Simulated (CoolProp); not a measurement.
The fluid at 323.94 K and 1.84 MPa (stagnation) flows isentropically through a choked orifice. The same conditions are run with several fluids, on thermodynamics alone (safety and materials aside).

Computed with CoolProp (reference Helmholtz-energy equation of state of each fluid (C2F6 (R116): Lemmon 2006; R1123: Akasaka 2020; dry air: Lemmon 2000; ethylene: Smukala 2000; sulfur hexafluoride: Guder 2009)). Blends and air are pseudo-pure fits.

| fluid | throat to inlet pressure ratio | mass flux (kg/(m² s)) | throat temperature (K) |
|---|---|---|---|
| C2F6 (R116) | 0.605 | 8670 | ? |
| R1123 | ? | ? | ? |
| dry air | ? | ? | 269.1 |
| ethylene | ? | 4040 | 287.4 |
| sulfur hexafluoride | 0.605 | 9000 | 307.1 |

**Question.** Some entries are withheld; supply them.

**Answer.** 
- C2F6 (R116), throat temperature (K): 308.5
- R1123, throat to inlet pressure ratio: 0.592
- R1123, mass flux (kg/(m² s)): 6900
- R1123, throat temperature (K): 300.3
- dry air, throat to inlet pressure ratio: 0.526
- dry air, mass flux (kg/(m² s)): 4150
- ethylene, throat to inlet pressure ratio: 0.559
